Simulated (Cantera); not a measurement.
A closed system holds: 1 mol C₂H₅OH, 0.32 mol O₂, 0.75 mol N₂, held at 1823.15 K and 133 Pa.

Equilibrium computed with Cantera from the NASA thermochemical tables; the gas is ideal and each condensed phase is pure. Candidate condensed phases: C, C₆H₆, C₇H₈, C₈H₁₈, H₂O; 136 gas species. The numbers say what is thermodynamically allowed, not how fast it happens.

Base state: H₂ 0.549, CO 0.303, N₂ 0.138, H 0.00880, HCN 0.00189, C₂H₂ (acetylene) 0.000116, HNC 7.53e-5 (mole fractions); condensed: C(graphite).

What changes in the equilibrium state with this change: pressure from 133 Pa to 14000 Pa?


| species | before | after |
|---|---|---|
| H₂ | 0.549 | 0.555 |
| CO | 0.303 | 0.304 |
| N₂ | 0.138 | 0.138 |
| H | 0.00880 | 0.000864 |
| CH₄ | 2.86e-7 | 3.07e-5 |
| C₂H₂ (acetylene) | 0.000116 | 0.000117 |
| HNC | 7.53e-5 | 7.59e-5 |
| HCN | 0.00189 | 0.00190 |
| C(graphite), mol | 0.348 | 0.348 |

What changes in the equilibrium state with this change: C₂H₅OH replaced by acetone?


```csv
species,before,after
H₂,0.549,0.549
CO,0.303,0.303
N₂,0.138,0.138
HNC,7.53e-5,7.53e-5
HCN,0.00189,0.00189
C₂H₂ (acetylene),0.000116,0.000116
H,0.00880,0.00880
"C(graphite), mol",0.348,1.35
```
The feed counts by its element totals alone.
